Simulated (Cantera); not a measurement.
Cantera with NASA thermochemical tables; ideal gases at 1 bar, condensed phases pure. Values are per mole of reaction as written; species without (g) are pure solids or liquids, kept so even where they would boil at 1 bar.

Between 300 and 1575 K, where is each reaction favourable under standard conditions?
- 2 CrN + 5 H2O2(g) → 2 NO(g) + 5 H2O(g) + Cr2O3


- 2 CrN + 5 H2O2(g) → 2 NO(g) + 5 H2O(g) + Cr2O3: ΔG° is -1305 kJ at 300 K and -1562 kJ at 1575 K; it stays negative (K > 1). ΔH° is -1257 kJ and ΔS° 194 J/K at 1575 K.
